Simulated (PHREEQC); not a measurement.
0.15 g of hydrous ferric oxide (600 m²/g; 0.2 weak and 0.005 strong sites per Fe, Dzombak-Morel constants, diffuse double layer) in 1 kg of water with 0.1 mol/kgw of an inert sodium salt and 0.49 mmol/kgw NaF and 0.0035 mmol/kgw CdCl2, at 25 °C; the pH is set by adding NaOH or the inert anion's acid. O2 is buffered at 0.21 atm. CO2 from the air is kept out. Nothing may precipitate in this run.

Base run: PHREEQC, ion-association model, wateq4f.dat. Each further column changes one thing. The table gives F sorbed (%).

```json
[
 {"pH": "4", "base": "28.4", "no electrostatic term (-no_edl)": "0.6", "background salt from 0.1 to 0.01 mol/kgw": "41.9", "oxide from 0.15 to 0.75 g/kgw": "80.8", "6.6e-05 mol/kgw MgCl2 added": "28.4"},
 {"pH": "4.75", "base": "25.2", "no electrostatic term (-no_edl)": "0.6", "background salt from 0.1 to 0.01 mol/kgw": "35.2", "oxide from 0.15 to 0.75 g/kgw": "75.3", "6.6e-05 mol/kgw MgCl2 added": "25.1"},
 {"pH": "5.12", "base": "22.1", "no electrostatic term (-no_edl)": "0.6", "background salt from 0.1 to 0.01 mol/kgw": "30.5", "oxide from 0.15 to 0.75 g/kgw": "69.7", "6.6e-05 mol/kgw MgCl2 added": "22.1"},
 {"pH": "5.88", "base": "14.5", "no electrostatic term (-no_edl)": "0.6", "background salt from 0.1 to 0.01 mol/kgw": "20.0", "oxide from 0.15 to 0.75 g/kgw": "(withheld)", "6.6e-05 mol/kgw MgCl2 added": "14.5"},
 {"pH": "6.25", "base": "10.8", "no electrostatic term (-no_edl)": "0.7", "background salt from 0.1 to 0.01 mol/kgw": "15.0", "oxide from 0.15 to 0.75 g/kgw": "41.3", "6.6e-05 mol/kgw MgCl2 added": "10.8"},
 {"pH": "7", "base": "4.8", "no electrostatic term (-no_edl)": "0.7", "background salt from 0.1 to 0.01 mol/kgw": "(withheld)", "oxide from 0.15 to 0.75 g/kgw": "20.6", "6.6e-05 mol/kgw MgCl2 added": "4.8"},
 {"pH": "7.75", "base": "1.5", "no electrostatic term (-no_edl)": "0.8", "background salt from 0.1 to 0.01 mol/kgw": "(withheld)", "oxide from 0.15 to 0.75 g/kgw": "(withheld)", "6.6e-05 mol/kgw MgCl2 added": "1.6"},
 {"pH": "8.12", "base": "0.8", "no electrostatic term (-no_edl)": "0.8", "background salt from 0.1 to 0.01 mol/kgw": "1.0", "oxide from 0.15 to 0.75 g/kgw": "(withheld)", "6.6e-05 mol/kgw MgCl2 added": "0.9"},
 {"pH": "8.88", "base": "0.2", "no electrostatic term (-no_edl)": "0.5", "background salt from 0.1 to 0.01 mol/kgw": "0.2", "oxide from 0.15 to 0.75 g/kgw": "0.9", "6.6e-05 mol/kgw MgCl2 added": "0.3"},
 {"pH": "9.25", "base": "0.1", "no electrostatic term (-no_edl)": "0.3", "background salt from 0.1 to 0.01 mol/kgw": "0.1", "oxide from 0.15 to 0.75 g/kgw": "0.5", "6.6e-05 mol/kgw MgCl2 added": "0.1"},
 {"pH": "10", "base": "0.0", "no electrostatic term (-no_edl)": "0.1", "background salt from 0.1 to 0.01 mol/kgw": "0.0", "oxide from 0.15 to 0.75 g/kgw": "0.1", "6.6e-05 mol/kgw MgCl2 added": "0.0"}
]
```

Question: What belongs in the gaps?

Answer: 
- 5.88, oxide from 0.15 to 0.75 g/kgw: 51.9
- 7, background salt from 0.1 to 0.01 mol/kgw: 6.7
- 7.75, background salt from 0.1 to 0.01 mol/kgw: 2.0
- 7.75, oxide from 0.15 to 0.75 g/kgw: 7.1
- 8.12, oxide from 0.15 to 0.75 g/kgw: 3.8
